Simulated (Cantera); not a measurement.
Reactions in the system H-Li-N-O

Source: NASA polynomial tables (part measured, part estimated), evaluated in Cantera. Values are per mole of reaction as written; species without (g) are pure solids or liquids, kept so even where they would boil at 1 bar.

3 LiOH + NO(g) = 3 H(g) + Li₃N + 2 O₂(g)

```tsv
T (K)	ΔH° (kJ)	ΔS° (J/K)	ΔG° (kJ)	log10 K	condensed phases
300	1853.0	477.6	1709.8	-297.69	LiOH(s), Li₃N(s)
373	1854.0	480.4	1674.8	-234.53	LiOH(s), Li₃N(s)
423	1854.3	481.2	1650.7	-203.84	LiOH(s), Li₃N(s)
473	1854.4	481.5	1626.7	-179.63	LiOH(s), Li₃N(s)
523	1854.4	481.5	1602.6	-160.05	LiOH(s), Li₃N(s)
573	1854.3	481.3	1578.5	-143.89	LiOH(s), Li₃N(s)
623	1854.1	481.0	1554.5	-130.33	LiOH(s), Li₃N(s)
673	1853.9	480.7	1530.4	-118.78	LiOH(s), Li₃N(s)
723	1853.7	480.4	1506.4	-108.83	LiOH(s), Li₃N(s)
773	1789.7	394.4	1484.8	-100.33	LiOH(l), Li₃N(s)
```

NO₂(g) + 2 Li = Li₂O + NO(g)

```csv
T (K),ΔH° (kJ),ΔS° (J/K),ΔG° (kJ),log10 K,condensed phases
300,-541.6,-49.7,-526.7,91.71,"Li(s), Li₂O(s)"
373,-541.8,-50.2,-523.1,73.25,"Li(s), Li₂O(s)"
423,-541.9,-50.4,-520.5,64.28,"Li(s), Li₂O(s)"
473,-548.1,-64.1,-517.8,57.18,"Li(l), Li₂O(s)"
523,-548.2,-64.4,-514.6,51.39,"Li(l), Li₂O(s)"
573,-548.3,-64.6,-511.3,46.61,"Li(l), Li₂O(s)"
623,-548.4,-64.6,-508.1,42.60,"Li(l), Li₂O(s)"
673,-548.3,-64.6,-504.9,39.18,"Li(l), Li₂O(s)"
723,-548.2,-64.4,-501.6,36.24,"Li(l), Li₂O(s)"
773,-548.0,-64.2,-498.4,33.68,"Li(l), Li₂O(s)"
```
